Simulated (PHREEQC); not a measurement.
A made-up water analysis in mg/kgw, 57 °C, pH 7.9, pe 2.6: Na 32.5; K 3.01; Ca 18.3; Mg 5.01; Cl 16.7; S(6) as SO4 50; Alkalinity as HCO3 79; Br 0.19; N(-3) as NH4 0.141; Ba 0.836.

Na is adjusted to close the charge balance.
Valence states are taken as typed.

Model: ion-association model, phreeqc.dat, run in PHREEQC.

Precipitation was switched off in this run.

Q: Order these Ca species by the share of Ca that they hold, largest first: CaCO3, Ca+2, CaHCO3+, CaSO4.

A: Ca+2 (91 %), CaSO4 (5.4 %), CaCO3 (1.8 %), CaHCO3+ (1.4 %)

The pH is 7.90 and the ionic strength 0.00375 mol/kgw. Saturation is exceeded, for instance for Barite; the values hold only as long as no solid forms. Species that the database lacks are ignored. At this temperature some constants are extrapolated from 25 °C, and those without enthalpy data are left unchanged.
